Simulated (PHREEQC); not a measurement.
PHREEQC input (ion-association model, wateq4f.dat):

```
SOLUTION_MASTER_SPECIES
  An  An-  0  An  62.0  # stands for a non-complexing anion
SOLUTION_SPECIES
  An- = An-
    -log_k 0
    -gamma 3.0 0
PHASES
  Fix_H+
    H+ = H+
    -log_k 0
SOLUTION 1
  temp 25
  units mmol/kgw
  pH 7 charge
  Cl 0.062
  Cd 0.031
  Na 10
  An 10
END
SELECTED_OUTPUT 1
  -reset false
  -pH true
  -pe true
  -ionic_strength true
  -water true
  -totals Cd Cl Na
  -molalities Hfo_wOH Hfo_wOH2+ Hfo_wO- Hfo_sOH Hfo_sOH2+ Hfo_sO- Hfo_sOCd+ Hfo_wOCd+
  -saturation_indices Cd(OH)2 CdOHCl Halite
USER_PUNCH 1
  -headings sigma psi
  10 PUNCH EDL("sigma", "Hfo"), EDL("psi", "Hfo")
PRINT
  -reset false
USE solution 1
SURFACE 1
  Hfo_wOH 3.37079e-05 600 0.015
  Hfo_sOH 8.42697e-07
EQUILIBRIUM_PHASES 1
  Fix_H+ -3 HAn 10
    -force_equality true
  O2(g) -0.68 10
END
# ... the last block is repeated for the other 16 points of pH, with NaOH or the acid as the point needs
```

Selected output (columns that matter, 9 of 17 rows; pH added in front):

```
pH	mu	Cd	Na	m_Hfo_wOH	m_Hfo_wOH2+	m_Hfo_wO-	m_Hfo_sOH	m_Hfo_sOH2+	m_Hfo_sO-	si_Cd(OH)2	si_CdOHCl	si_Halite	sigma	psi
3	0.011207	3.1e-05	0.01	4.1439e-06	2.9551e-05	1.3312e-08	1.036e-07	7.3876e-07	3.3281e-10	-12.349	-9.4753	-7.885	0.3246	0.20331
3.75	0.010299	3.1e-05	0.01	1.1083e-05	2.25e-05	1.2507e-07	2.7706e-07	5.6245e-07	3.1266e-09	-10.842	-8.7168	-7.8815	0.24589	0.19122
4.5	0.010135	3.0999e-05	0.01	1.8115e-05	1.5095e-05	4.9801e-07	4.5225e-07	3.7685e-07	1.2433e-08	-9.341	-7.9652	-7.8809	0.16042	0.16973
5.25	0.010103	3.0976e-05	0.01	2.2745e-05	9.7471e-06	1.2158e-06	5.5302e-07	2.37e-07	2.9563e-08	-7.8411	-7.2152	-7.8808	0.093944	0.14245
6	0.010095	3.0679e-05	0.01	2.4994e-05	6.5056e-06	2.1998e-06	3.9314e-07	1.0233e-07	3.4601e-08	-6.3453	-6.4693	-7.8807	0.050331	0.11089
6.75	0.010091	3.0036e-05	0.01	2.565e-05	4.601e-06	3.2758e-06	4.6123e-08	8.2734e-09	5.8904e-09	-4.8546	-5.7286	-7.8807	0.024567	0.076088
7.5	0.010089	2.7347e-05	0.010007	2.3371e-05	2.483e-06	5.0396e-06	2.9045e-09	3.0857e-10	6.2629e-10	-3.396	-5.02	-7.8803	0.011749	0.045178
8.25	0.010083	2.0238e-05	0.010023	1.3059e-05	3.7744e-07	1.0351e-05	4.6199e-10	1.3353e-11	3.6619e-10	-2.0306	-4.4044	-7.8794	0.0084488	0.034255
9	0.010087	1.5414e-05	0.010043	4.0001e-06	2.4537e-08	1.4939e-05	9.5255e-11	5.8429e-13	3.5575e-10	-0.6715	-3.7953	-7.8786	0.0071995	0.029711
```

The oxide is taken as insoluble; below pH 4 it would dissolve.
